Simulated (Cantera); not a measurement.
Feed: 1 mol CHF3, 1.3 mol HCl, 0.41 mol H2, at 1.40 Pa.

These are equilibrium values from Cantera (NASA tables, ideal gas, pure condensed phases), not measurements of a reactor. Candidate condensed phases: C, C6H6, C7H8, C8H18; 135 gas species. Ions and electrons are included (thermal ionisation). The numbers say what is thermodynamically allowed, not how fast it happens. All values below are at 2500 K.

Base state: HF 0.350, Cl 0.227, H 0.194, F 0.170, C3 0.0355, C 0.0119, CF 0.00556, C2 0.00327 (mole fractions); condensed: C(graphite).

### Question
What changes in the equilibrium state with this change: pressure from 1.40 Pa to 2.90 mbar?

### Answer
```tsv
species	before	after
HF	0.350	0.666
Cl	0.227	0.269
HCl	0.00138	0.0283
H	0.194	0.0162
F	0.170	0.0187
C	0.0119	5.74e-5
C3	0.0355	0.000171
Cl2	6.14e-8	1.79e-5
C4	2.20e-5	1.06e-7
C2	0.00327	1.58e-5
C5	0.000106	5.10e-7
C(graphite), mol	0.250	0.994
```
